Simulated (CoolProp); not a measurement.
R1234yf at 399.43 K and 0.833 MPa flows at 0.23 m/s in a round tube of 25 mm bore and 1.5 µm roughness, fully developed (64/Re and Nu = 3.66 if laminar; Colebrook and Gnielinski if turbulent). Each further row changes one setting.

Model: reference Helmholtz-energy equation of state, Lemmon 2022, in CoolProp.

```json
[
 {"case": "as stated", "Reynolds number": "10600", "Darcy friction factor": "0.0305", "pressure drop (Pa/m)": "0.989", "heat-transfer coefficient (W/(m² K))": "30.2", "mass flow (kg/h)": "12.5"},
 {"case": "velocity 0.46 m/s", "Reynolds number": "21300", "Darcy friction factor": "0.0256", "pressure drop (Pa/m)": "3.33", "heat-transfer coefficient (W/(m² K))": "52.9", "mass flow (kg/h)": "24.9"},
 {"case": "diameter 50 mm", "Reynolds number": "21300", "Darcy friction factor": "0.0256", "pressure drop (Pa/m)": "0.415", "heat-transfer coefficient (W/(m² K))": "26.4", "mass flow (kg/h)": "49.9"}
]
```

Viscosity comes from a separate model (Bell 2016), an estimate that may be off by 10 % or more. Thermal conductivity comes from a separate model (Perkins 2011).
